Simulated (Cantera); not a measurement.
# Si + HBr (silicon etching in halogen gases)

Feed: 1 mol Si, a varied amount of HBr, held at 975 °C and 1.33 mbar.

Cantera equilibrium calculation (NASA polynomials, part measured and part estimated; ideal gas, pure solids and liquids). Candidate condensed phases: Br2, Si; 19 gas species. The tables' values for SiBr3 are old estimates; treat these amounts as uncertain. Kinetics and transport are ignored.

From 2 mol HBr to 2.7 mol HBr the condensed part is Si(s). From 3.2 mol HBr to 11 mol HBr nothing is condensed. The main Si-bearing gas is SiBr2 at 2 mol HBr and SiBr4 at 11 mol HBr.

| n(HBr) (mol) | log p HBr | log p H2 | log p SiBr2 | log p SiBr4 | log p SiBr3 | log p Br | n Si(s) |
|---|---|---|---|---|---|---|---|
| 2 | -3.46 | -3.28 | -3.39 | -4.37 | -4.74 | -5.65 | 0.326 |
| 2.3 | -3.46 | -3.28 | -3.39 | -4.37 | -4.74 | -5.65 | 0.224 |
| 2.7 | -3.46 | -3.28 | -3.39 | -4.37 | -4.74 | -5.65 | 0.0894 |
| 3.2 | -3.40 | -3.30 | -3.44 | -4.28 | -4.72 | -5.58 | 0 |
| 3.7 | -3.31 | -3.34 | -3.54 | -4.16 | -4.71 | -5.48 | 0 |
| 4.3 | -3.24 | -3.37 | -3.64 | -4.09 | -4.73 | -5.39 | 0 |
| 5.1 | -3.18 | -3.42 | -3.77 | -4.04 | -4.77 | -5.30 | 0 |
| 5.9 | -3.13 | -3.46 | -3.88 | -4.02 | -4.81 | -5.24 | 0 |
| 6.9 | -3.09 | -3.51 | -4.01 | -4.02 | -4.88 | -5.17 | 0 |
| 8.1 | -3.06 | -3.56 | -4.14 | -4.04 | -4.95 | -5.11 | 0 |
| 9.4 | -3.03 | -3.61 | -4.27 | -4.06 | -5.03 | -5.06 | 0 |
| 11 | -3.01 | -3.66 | -4.40 | -4.09 | -5.11 | -5.01 | 0 |
log p: log10 of the partial pressure in bar; n: condensed amount in mol.
